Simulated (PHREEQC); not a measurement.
PHREEQC input (ion-association model, wateq4f.dat):

```
SOLUTION 1
  temp 25
  units mol/kgw
  pH 7 charge
  S(6) 0.011
  N(5) 0.93
  Fe(3) 0.31
  C(4) 0.00033
END
```

Output (species under 1e-12 mol/kgw left out):

```
Initial solution 1.

-----------------------------Solution composition------------------------------

	Elements           Molality       Moles

	C(4)              3.300e-04   3.300e-04
	Fe(3)             3.100e-01   3.100e-01
	N(5)              9.300e-01   9.300e-01
	S(6)              1.100e-02   1.100e-02

----------------------------Description of solution----------------------------

                                       pH  =   1.489      Charge balance
                                       pe  =   4.000
                        Activity of water  =   0.978
                 Ionic strength (mol/kgw)  =   1.786e+00
                       Mass of water (kg)  =   1.000e+00
                 Total alkalinity (eq/kg)  =  -6.420e-01
                       Total CO2 (mol/kg)  =   3.300e-04
                       Temperature (°C)  =  25.00
                  Electrical balance (eq)  =  -7.047e-16
 Percent error, 100*(Cat-|An|)/(Cat+|An|)  =  -0.00
                               Iterations  =  13
                                  Total H  = 1.110810e+02
                                  Total O  = 5.836417e+01

----------------------------Distribution of species----------------------------

                                               Log       Log       Log    mole V
   Species          Molality    Activity  Molality  Activity     Gamma  cm³/mol

   H+              4.449e-02   3.240e-02    -1.352    -1.489    -0.138      0.00
   H2O             5.551e+01   9.782e-01     1.744    -0.010     0.000     18.07
C(4)          3.300e-04
   CO2             3.300e-04   4.978e-04    -3.482    -3.303     0.179     (0)
   HCO3-           1.065e-08   6.684e-09    -7.973    -8.175    -0.202     (0)
Fe(3)         3.100e-01
   Fe+3            2.762e-01   1.593e-02    -0.559    -1.798    -1.239     (0)
   FeOH+2          2.215e-02   3.105e-03    -1.655    -2.508    -0.853     (0)
   FeSO4+          9.891e-03   6.052e-03    -2.005    -2.218    -0.213     (0)
   FeHSO4+2        6.227e-04   5.252e-04    -3.206    -3.280    -0.074     (0)
   Fe2(OH)2+4      5.130e-04   2.595e-04    -3.290    -3.586    -0.296     (0)
   Fe(OH)2+        4.945e-05   3.104e-05    -4.306    -4.508    -0.202     (0)
   Fe3(OH)4+5      4.881e-06   1.683e-06    -5.311    -5.774    -0.462     (0)
   Fe(SO4)2-       4.787e-06   4.588e-06    -5.320    -5.338    -0.018     (0)
   Fe(OH)3         8.002e-11   1.207e-10   -10.097    -9.918     0.179     (0)
N(5)          9.300e-01
   NO3-            9.300e-01   4.724e-01    -0.032    -0.326    -0.294     (0)
S(6)          1.100e-02
   FeSO4+          9.891e-03   6.052e-03    -2.005    -2.218    -0.213     (0)
   FeHSO4+2        6.227e-04   5.252e-04    -3.206    -3.280    -0.074     (0)
   SO4-2           2.913e-04   3.465e-05    -3.536    -4.460    -0.925     (0)
   HSO4-           1.850e-04   1.091e-04    -3.733    -3.962    -0.229     (0)
   Fe(SO4)2-       4.787e-06   4.588e-06    -5.320    -5.338    -0.018     (0)

------------------------------Saturation indices-------------------------------

  Phase               SI** log IAP   log K(298 K,   1 atm)

  CO2(g)           -1.83     -3.30   -1.47  CO2
  Fe(OH)3(a)       -2.25      2.64    4.89  Fe(OH)3
  Goethite          3.65      2.65   -1.00  FeOOH
  H2(g)           -10.98    -14.13   -3.15  H2
  H2O(g)           -1.52     -0.01    1.51  H2O
  Hematite          9.32      5.31   -4.01  Fe2O3
  JarositeH        -1.54     -6.93   -5.39  (H3O)Fe3(SO4)2(OH)6
  Maghemite        -1.07      5.31    6.39  Fe2O3
  O2(g)           -61.25    -64.14   -2.89  O2

**For a gas, SI = log10(fugacity). Fugacity = pressure * phi / 1 atm.
  For ideal gases, phi = 1.
```

No solid was allowed to form. Saturation is exceeded, for instance for Hematite (slow to form), Goethite (slow to form); the values hold only as long as no solid forms. The ionic strength is past about 0.7 mol/kgw, beyond the range of this activity model, so the values are rough. Species that the database lacks are ignored. Rows of some solids may be left out of the saturation table. The pe isn't typed and stays at its default of 4, so the indices of metals, sulfur and redox gases mean little.
